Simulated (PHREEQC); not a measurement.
Consider water at 20 °C with 1.8 mmol/kgw NiSO4, 0.2 mmol/kgw PbCl2, 0.062 mmol/kgw Na2HPO4 and 0.53 mmol/kgw CuCl2. Closed to the air; pH follows from the charge balance.

Computed with PHREEQC (ion-association model, wateq4f.dat).

Each row changes one thing in this solution. No solid was allowed to form.

| case | pH | ionic strength (mol/kgw) | Ni+2 (mol/kgw) | SO4-2 (mol/kgw) | Cu+2 (mol/kgw) | NiSO4 (mol/kgw) | SI of Cu(OH)2 (Cu(OH)2) |
|---|---|---|---|---|---|---|---|
| as made | 6.19 | 0.00812 | 0.00159 | 0.00147 | 0.000431 | 0.000208 | +0.03 |
| PbCl2 replaced by RbCl at the same molality | 6.21 | 0.00791 | 0.00158 | 0.00152 | 0.000427 | 0.000216 | +0.06 |
| PbCl2 replaced by HCl at the same molality | 3.94 | 0.00789 | 0.00158 | 0.00151 | 0.000462 | 0.000214 | -4.45 |
| temperature from 20 to 65 °C | 5.63 | 0.00787 | 0.00154 | 0.00142 | 0.000397 | 0.000260 | +0.37 |
| 0.00056 mol/kgw KNO3 added | 6.19 | 0.00869 | 0.00159 | 0.00148 | 0.000432 | 0.000204 | +0.03 |
| diluted 100-fold with water | 6.32 | 9.37e-5 | 1.79e-5 | 1.79e-5 | 4.77e-6 | 5.49e-8 | -1.53 |

Complexes and solids missing from the database can't appear. Some of these states are supersaturated (in Clpyromorphite, Hxypyromorphite, Brochantite, for instance). H3PO4, which wateq4f.dat lacks, is added to it with the constant of phreeqc.dat. In wateq4f.dat the enthalpy of Ni(OH)2 has the wrong sign, so its saturation index can't be trusted away from 25 °C. Away from 25 °C the constants follow the database's enthalpies or fits; those with neither stay at their 25 °C values. The database has no phosphate complexes of Pb, Cu, Ni.
